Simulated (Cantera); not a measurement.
A closed system holds: 1 mol Si, 0.048 mol CO2, 77 mol N2.

Method: chemical equilibrium by Gibbs-energy minimisation in Cantera with the NASA 1993 tables (ideal gas, pure condensed phases). Candidate condensed phases: C, Si, SiC, SiO2, Si2N2O, Si3N4; 34 gas species. N2 is the only nitrogen source here; it is nearly inert below about 1500 K, so the nitride shown seldom forms there in practice. Mutual solubility and eutectic melting of coexisting phases are not modelled. The numbers say what is thermodynamically allowed, not how fast it happens.

**Question.** What condenses at these points (T in K, P in Pa): (1675, 1000); (1275, 0.10); (1675, 1); (1275, 100); (2075, 1000); (1775, 100000); (2075, 1)?

**Answer.** 
```json
[
 {"T (K)": "1675", "P in Pa": "1000", "condensed phases": "SiC + Si3N4", "Si condensed (%)": "95.1"},
 {"T (K)": "1275", "P in Pa": "0.10", "condensed phases": "SiC + Si2N2O + Si3N4", "Si condensed (%)": "93.4"},
 {"T (K)": "1675", "P in Pa": "1", "condensed phases": "SiC", "Si condensed (%)": "0.5"},
 {"T (K)": "1275", "P in Pa": "100", "condensed phases": "SiC + Si2N2O + Si3N4", "Si condensed (%)": "100.0"},
 {"T (K)": "2075", "P in Pa": "1000", "condensed phases": "Si", "Si condensed (%)": "0.5"},
 {"T (K)": "1775", "P in Pa": "100000", "condensed phases": "Si2N2O + Si3N4", "Si condensed (%)": "99.7"},
 {"T (K)": "2075", "P in Pa": "1", "condensed phases": "gas only", "Si condensed (%)": "0.0"}
]
```
